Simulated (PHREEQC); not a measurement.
Part of a PHREEQC output (ion-association model, phreeqc.dat) (species under 1e-09 mol/kgw left out):

```
Initial solution 1.

-----------------------------Solution composition------------------------------

	Elements           Molality       Moles

	Ca                9.800e-04   9.800e-04
	Cl                1.960e-03   1.960e-03
	F                 7.800e-04   7.800e-04
	Na                3.400e-01   3.400e-01
	S(6)              1.700e-01   1.700e-01
	Si                1.300e-04   1.300e-04

----------------------------Description of solution----------------------------

                                       pH  =   3.822      Charge balance
                                       pe  =   4.000
    Specific Conductance (µS/cm,  20°C)  = 20079
                        Density (g/cm³)  =   1.01976
                               Volume (L)  =   1.00444
                        Activity of water  =   0.992
                 Ionic strength (mol/kgw)  =   4.269e-01
                       Mass of water (kg)  =   1.000e+00
                 Total alkalinity (eq/kg)  =  -7.800e-04
                       Temperature (°C)  =  20.00
                  Electrical balance (eq)  =  -4.869e-16
 Percent error, 100*(Cat-|An|)/(Cat+|An|)  =  -0.00
                               Iterations  =   8
                                  Total H  = 1.110137e+02
                                  Total O  = 5.618674e+01

----------------------------Distribution of species----------------------------

                                               Log       Log       Log    mole V
   Species          Molality    Activity  Molality  Activity     Gamma  cm³/mol

   H+              1.952e-04   1.505e-04    -3.709    -3.822    -0.113      0.00
   H2O             5.551e+01   9.920e-01     1.744    -0.003     0.000     18.05
Ca            9.800e-04
   CaSO4           5.300e-04   5.847e-04    -3.276    -3.233     0.043      7.30
   Ca+2            4.493e-04   1.215e-04    -3.347    -3.915    -0.568    -17.04
   CaHSO4+         7.373e-07   5.402e-07    -6.132    -6.267    -0.135     (0)
Cl            1.960e-03
   Cl-             1.960e-03   1.299e-03    -2.708    -2.886    -0.179     18.46
F             7.800e-04
   F-              6.530e-04   4.227e-04    -3.185    -3.374    -0.189     -0.83
   HF              7.913e-05   8.730e-05    -4.102    -4.059     0.043     12.26
   NaF             4.747e-05   5.237e-05    -4.324    -4.281     0.043      7.06
   HF2-            1.853e-07   1.358e-07    -6.732    -6.867    -0.135     22.37
   SiF6-2          4.561e-09   1.049e-09    -8.341    -8.979    -0.638     44.47
Na            3.400e-01
   Na+             2.981e-01   2.153e-01    -0.526    -0.667    -0.141     -0.94
   NaSO4-          4.181e-02   2.937e-02    -1.379    -1.532    -0.153     19.58
   NaF             4.747e-05   5.237e-05    -4.324    -4.281     0.043      7.06
S(6)          1.700e-01
   SO4-2           1.272e-01   2.811e-02    -0.896    -1.551    -0.655     16.04
   NaSO4-          4.181e-02   2.937e-02    -1.379    -1.532    -0.153     19.58
   CaSO4           5.300e-04   5.847e-04    -3.276    -3.233     0.043      7.30
   HSO4-           5.047e-04   3.698e-04    -3.297    -3.432    -0.135     40.44
   CaHSO4+         7.373e-07   5.402e-07    -6.132    -6.267    -0.135     (0)
Si            1.300e-04
   H4SiO4          1.300e-04   1.434e-04    -3.886    -3.843     0.043     52.53
   SiF6-2          4.561e-09   1.049e-09    -8.341    -8.979    -0.638     44.47

------------------------------Saturation indices-------------------------------

  Phase               SI** log IAP   log K(293 K,   1 atm)

  Chalcedony       -0.23     -3.84   -3.61  SiO2
  Fluorite         -0.00    -10.66  -10.66  CaF2
  Gypsum           -0.89     -5.47   -4.58  CaSO4:2H2O
  H2(g)           -15.68    -18.77   -3.09  H2
  H2O(g)           -1.64     -0.00    1.63  H2O
  Halite           -5.12     -3.55    1.57  NaCl
  O2(g)           -53.63    -56.48   -2.85  O2
  Quartz            0.22     -3.84   -4.06  SiO2
  SiO2(a)          -1.08     -3.84   -2.75  SiO2

**For a gas, SI = log10(fugacity). Fugacity = pressure * phi / 1 atm.
  For ideal gases, phi = 1.
```

Task: What share of the Na does its main species hold, and what mean charge does dissolved Na carry?

Result: Na+ holds 88 % of the Na; over all its species the charge per Na is 0.75.

No solid was allowed to form. Saturation is exceeded, for instance for Quartz (slow to form); the values hold only as long as no solid forms. Species that the database lacks are ignored. SiF6-2 is the database's only silicon fluoride. Rows of some solids may be left out of the saturation table. The pe isn't typed and stays at its default of 4, so the indices of metals, sulfur and redox gases mean little.
